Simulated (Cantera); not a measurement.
Feed: 1 mol acetone, 0.17 mol NH3, 28 mol H2, at 2548 K and 1.00 bar.

Equilibrium computed with Cantera from the NASA thermochemical tables; the gas is ideal and each condensed phase is pure. Candidate condensed phases: C, C6H6, C7H8, C8H18, H2O; 136 gas species. The feed counts by its element totals alone. Equilibrium is a limit: real reactors are often held back by kinetics, nucleation or transport.

Base state: H2 0.923, CO 0.0305, H 0.0297, C2H2 (acetylene) 0.0122, HCN 0.00258, N2 0.00114, HNC 0.000319, CH4 0.000119 (mole fractions); condensed: C(graphite).

Task: What changes in the equilibrium state with this change: acetone replaced by C?

Result: 
```csv
species,before,after
H2,0.923,0.952
H,0.0297,0.0302
C2H2 (acetylene),0.0122,0.0126
CO,0.0305,0
N2,0.00114,0.00135
HNC,0.000319,0.000353
HCN,0.00258,0.00285
CH4,0.000119,0.000126
CH3,6.79e-5,7.11e-5
"C(graphite), mol",1.09,0.167
```
